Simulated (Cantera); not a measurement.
An adiabatic, constant-pressure homogeneous reactor starts with C2H4 : O2 : N2 = 1 : 1.36 : 5.13 (molar parts), at 1475 K and 10.0 bar. Integrator tolerance rtol = 1e-08.

Detailed kinetics in Cantera: GRI-Mech 3.0 (53 species, 325 reactions). GRI-Mech 3.0 was tuned for natural gas; its chemistry of ethylene as a main component is partial and can be far from experiment.

Task: What does this change do: initial temperature 1475 to 1648 K?

Result: 
| quantity | before | after |
|---|---|---|
| time of steepest temperature rise | 6.15 µs | 2.31 µs |
| temperature at 5.00 s | 2738 K | 2870 K |
| equilibrium temperature | 2738 K | 2870 K |
| x(C2H4) at 5.00 s | <1e-12 (gas-phase equilibrium <1e-12) | <1e-12 (gas-phase equilibrium <1e-12) |
| x(O2) at 5.00 s | 5.49e-6 (gas-phase equilibrium 5.49e-6) | 1.54e-5 (gas-phase equilibrium 1.54e-5) |
| x(O) at 5.00 s | 3.15e-5 (gas-phase equilibrium 3.15e-5) | 8.86e-5 (gas-phase equilibrium 8.86e-5) |
| x(C2H2) at 5.00 s | 1.64e-11 (gas-phase equilibrium 1.80e-11) | 1.49e-11 (gas-phase equilibrium 1.62e-11) |
| x(C2H6) at 5.00 s | <1e-12 (gas-phase equilibrium <1e-12) | <1e-12 (gas-phase equilibrium <1e-12) |
| x(OH) at 5.00 s | 0.000922 (gas-phase equilibrium 0.000922) | 0.00164 (gas-phase equilibrium 0.00164) |

Task: What does this change do: pressure from 10.0 bar to 7.50 bar?

Result: 
```
quantity                                                              before                                      after
---------------------------------  -----------------------------------------  -----------------------------------------
time of steepest temperature rise                                    6.15 µs                                    6.99 µs
temperature at 5.00 s                                                 2738 K                                     2731 K
equilibrium temperature                                               2738 K                                     2731 K
x(C2H4) at 5.00 s                      <1e-12 (gas-phase equilibrium <1e-12)      <1e-12 (gas-phase equilibrium <1e-12)
x(O2) at 5.00 s                      5.49e-6 (gas-phase equilibrium 5.49e-6)    6.91e-6 (gas-phase equilibrium 6.91e-6)
x(O) at 5.00 s                       3.15e-5 (gas-phase equilibrium 3.15e-5)    3.97e-5 (gas-phase equilibrium 3.97e-5)
x(C2H2) at 5.00 s                  1.64e-11 (gas-phase equilibrium 1.80e-11)  9.25e-12 (gas-phase equilibrium 1.01e-11)
x(C2H6) at 5.00 s                      <1e-12 (gas-phase equilibrium <1e-12)      <1e-12 (gas-phase equilibrium <1e-12)
x(OH) at 5.00 s                    0.000922 (gas-phase equilibrium 0.000922)    0.00103 (gas-phase equilibrium 0.00103)
```
